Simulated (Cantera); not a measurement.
Standard-state values (1 bar) from the NASA 1993 polynomials, evaluated with Cantera. Values are per mole of reaction as written; species without (g) are pure solids or liquids, kept so even where they would boil at 1 bar.

Between 698 and 1073 K, where is each reaction favourable under standard conditions?
- K2S = S + 2 K(g)


- K2S = S + 2 K(g): ΔG° is 388 kJ at 698 K and 300 kJ at 1073 K; it stays positive (K < 1). ΔH° is 539 kJ and ΔS° 222 J/K at 1073 K.
